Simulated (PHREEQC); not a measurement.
PHREEQC input (Pitzer model, pitzer.dat):

```
SOLUTION 1
  temp 25
  units mg/kgw
  pH 2.17
  Na 940
  K 68.8
  Ca 331
  Mg 220
  Cl 1620
  S(6) 4000 as SO4
  Sr 17.8
END
```

Output (species under 1e-08 mol/kgw left out):

```
Initial solution 1.

-----------------------------Solution composition------------------------------

	Elements           Molality       Moles

	Ca                8.258e-03   8.258e-03
	Cl                4.569e-02   4.569e-02
	K                 1.760e-03   1.760e-03
	Mg                9.052e-03   9.052e-03
	Na                4.089e-02   4.089e-02
	S(6)              4.164e-02   4.164e-02
	Sr                2.031e-04   2.031e-04

----------------------------Description of solution----------------------------

                                       pH  =   2.170
                                       pe  =   4.000
    Specific Conductance (µS/cm,  25°C)  = 12294
                        Density (g/cm³)  =   1.00291
                               Volume (L)  =   1.00429
                        Activity of water  =   0.998
                 Ionic strength (mol/kgw)  =   1.564e-01
                       Mass of water (kg)  =   1.000e+00
                 Total alkalinity (eq/kg)  =  -1.622e-02
                       Temperature (°C)  =  25.00
                  Electrical balance (eq)  =  -3.508e-02
 Percent error, 100*(Cat-|An|)/(Cat+|An|)  = -16.81
                               Iterations  =  11
                         Gamma iterations  =   4
                      Osmotic coefficient  =   0.82806
                         Density of water  =   0.99704
                                  Total H  = 1.110286e+02
                                  Total O  = 5.567277e+01

----------------------------Distribution of species----------------------------

                                                    MacInnes  MacInnes
                                MacInnes       Log       Log       Log    mole V
   Species          Molality    Activity  Molality  Activity     Gamma  cm³/mol

   H+              9.134e-03   6.761e-03    -2.039    -2.170    -0.131      0.00
   H2O             5.551e+01   9.977e-01     1.744    -0.001     0.000     18.07
Ca            8.258e-03
   Ca+2            8.258e-03   1.962e-03    -2.083    -2.707    -0.624    -17.29
Cl            4.569e-02
   Cl-             4.569e-02   3.359e-02    -1.340    -1.474    -0.134     18.41
K             1.760e-03
   K+              1.760e-03   1.305e-03    -2.755    -2.884    -0.130      9.30
Mg            9.052e-03
   Mg+2            9.052e-03   2.554e-03    -2.043    -2.593    -0.550    -21.00
Na            4.089e-02
   Na+             4.089e-02   3.096e-02    -1.388    -1.509    -0.121     -0.99
S(6)          4.164e-02
   SO4-2           3.456e-02   8.210e-03    -1.461    -2.086    -0.624     16.23
   HSO4-           7.081e-03   5.288e-03    -2.150    -2.277    -0.127     40.61
Sr            2.031e-04
   Sr+2            2.031e-04   4.854e-05    -3.692    -4.314    -0.622    -17.01

------------------------------Saturation indices-------------------------------

  Phase               SI** log IAP   log K(298 K,   1 atm)

  Arcanite         -5.98     -7.85   -1.88  K2SO4
  Bischofite      -10.14     -5.55    4.59  MgCl2:6H2O
  Brucite         -15.36    -26.24  -10.88  Mg(OH)2
  Carnallite      -14.33     -9.90    4.42  KMgCl3:6H2O
  Celestite         0.26     -6.40   -6.66  SrSO4
  Epsomite         -2.84     -4.69   -1.85  MgSO4:7H2O
  Glaserite       -10.53    -14.33   -3.80  NaK3(SO4)2
  Glauberite       -4.55     -9.90   -5.35  Na2Ca(SO4)2
  Goergeyite       -2.45    -31.82  -29.37  K2Ca5(SO4)6H2O
  Gypsum           -0.19     -4.79   -4.60  CaSO4:2H2O
  H2O(g)           -1.50     -0.00    1.50  H2O
  Halite           -4.56     -2.98    1.58  NaCl
  Hexahydrite      -3.12     -4.68   -1.57  MgSO4:6H2O
  Kainite          -8.85     -9.04   -0.19  KMgClSO4:3H2O
  Kieserite        -4.41     -4.68   -0.27  MgSO4:H2O
  Leonhardite      -3.80     -4.68   -0.89  MgSO4:4H2O
  Leonite          -8.56    -12.54   -3.98  K2Mg(SO4)2:4H2O
  MgCl2_2H2O      -20.10     -5.54   14.56  MgCl2:2H2O
  MgCl2_4H2O      -12.52     -5.54    6.98  MgCl2:4H2O
  Mirabilite       -3.87     -5.11   -1.24  Na2SO4:10H2O
  Misenite        -39.89    -50.69  -10.81  K8H6(SO4)7
  Pentahydrite     -3.40     -4.68   -1.28  MgSO4:5H2O
  Polyhalite       -8.38    -22.12  -13.74  K2MgCa2(SO4)4:2H2O
  Portlandite     -21.17    -26.36   -5.19  Ca(OH)2
  Schoenite        -8.21    -12.54   -4.33  K2Mg(SO4)2:6H2O
  Sylvite          -5.26     -4.36    0.90  KCl
  Syngenite        -6.22    -12.65   -6.43  K2Ca(SO4)2:H2O
  Thenardite       -4.80     -5.10   -0.30  Na2SO4

**For a gas, SI = log10(fugacity). Fugacity = pressure * phi / 1 atm.
  For ideal gases, phi = 1.
```

No solid was allowed to form. Examples of supersaturated solids here: Celestite. Others may be too. Complexes and solids missing from the database can't appear. Rows of some solids may be left out of the saturation table. The pe isn't typed and stays at its default of 4, so the indices of metals, sulfur and redox gases mean little.
